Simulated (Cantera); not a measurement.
A Cantera script and what it prints.

```python
import numpy as np
import cantera as ct

gas_names = """
    C CF CF2 CF3 CF4 CH CHF3 CH2 CH2F2 CH3 CH3F CH4 C2 C2F2 C2F4 C2H C2HF C2H2,acetylene C2H2,vinylidene
    C2H3,vinyl C2H4 C2H5 C2H6 C3 C3H3,propargyl C3H4,allene C3H4,propyne C3H4,cyclo- C3H5,allyl
    C3H6,propylene C3H6,cyclo- C3H7,n-propyl C3H7,i-propyl C3H8 C4 C4H2 C4H4,1,3-cyclo- C4H6,butadiene
    C4H6,2-butyne C4H6,cyclo- C4H8,1-butene C4H8,cis2-buten C4H8,tr2-butene C4H8,isobutene C4H8,cyclo-
    C4H9,n-butyl C4H9,i-butyl C4H9,s-butyl C4H9,t-butyl C4H10,isobutane C4H10,n-butane C5 C5H6,1,3cyclo-
    C5H8,cyclo- C5H10,1-pentene C5H10,cyclo- C5H11,pentyl C5H11,t-pentyl C5H12,n-pentane C5H12,i-pentane
    CH3C(CH3)2CH3 C6H2 C6H5,phenyl C6H6 C6H10,cyclo- C6H12,1-hexene C6H12,cyclo- C6H13,n-hexyl
    C7H7,benzyl C7H8 C7H14,1-heptene C7H15,n-heptyl C7H16,n-heptane C8H8,styrene C8H10,ethylbenz
    C8H16,1-octene C8H17,n-octyl C8H18,isooctane C8H18,n-octane C9H19,n-nonyl C10H8,naphthale
    C10H21,n-decyl C12H9,o-bipheny C12H10,bipheny F F2 H HF H2 H2F2 H3F3 H4F4 H5F5 H6F6 H7F7
""".split()
cond_names = """
    C(gr) C6H6(L) C7H8(L) C8H18(L),n-octa
""".split()


def load(file, names, dense=False):
    # The tables refer to 1 bar. Condensed volumes are neglected.
    table = {s.name: s for s in ct.Species.list_from_file(file)}
    out = []
    for n in names:
        d = dict(table[n].input_data)
        d["thermo"] = dict(d["thermo"], **{"reference-pressure": 1e5})
        if dense:
            d["equation-of-state"] = {"model": "constant-volume", "density": "1e6 g/cm^3"}
        out.append(ct.Species.from_dict(d))
    return out


gas = ct.Solution(thermo="ideal-gas", species=load("nasa_gas.yaml", gas_names))
cond = {s.name: ct.Solution(thermo="fixed-stoichiometry", species=[s], name=s.name)
        for s in load("nasa_condensed.yaml", cond_names, dense=True)}
atoms = {
    'CHF3': {'C': 1, 'H': 1, 'F': 3},
    'F2': {'F': 2},
    'H2': {'H': 2},
}
top_T = {'C(gr)': 4500}  # K; cautious upper limits of use, not melting points


def equilibrate(T, P, feed):
    n = {}
    for name, mol in feed.items():
        for a, k in atoms[name].items():
            n[a] = n.get(a, 0.0) + k * mol
    gas.TPX = T, P, n
    mass = sum(n.values()) * gas.mean_molecular_weight
    gas.equilibrate("TP")
    valid = [c for c in cond.values() if c.min_temp <= T <= top_T.get(c.name, c.max_temp)]
    mix = ct.Mixture([(gas, mass / gas.mean_molecular_weight)] + [(c, 0.0) for c in valid])
    mix.T, mix.P = T, P
    mix.equilibrate("TP", solver="vcs", rtol=1e-11, max_steps=5000)
    return mix


results = []
feed = {'CHF3': 1, 'F2': 2.3, 'H2': 0.18}  # mol
T = 1398  # K
P = 100000  # Pa
mix = equilibrate(T, P, feed)
results.append((T, P, feed, dict(zip(mix.species_names, mix.species_moles))))
x = sorted(zip(gas.X, gas.species_names), reverse=True)
print(f"T = {T:g} K  P = {P:g} Pa  gas = {mix.phase_moles(0):.4g} mol")
print("   x: " + "  ".join(f"{s} {v:.3e}" for v, s in x if v > 1e-05))
print("   condensed (mol): " + ("  ".join(f"{mix.phase(i).name} {mix.phase_moles(i):.4g}"
      for i in range(1, mix.n_phases) if mix.phase_moles(i) > 1e-12) or "none"))
```

It prints:

```
T = 1398 K  P = 100000 Pa  gas = 4.351 mol
   x: F 4.004e-01  HF 3.126e-01  CF4 2.298e-01  F2 5.723e-02
   condensed (mol): none
```

Cantera equilibrium calculation (NASA polynomials, part measured and part estimated; ideal gas, pure solids and liquids). Gases not in the tables: C2F6 and larger saturated fluorocarbons.
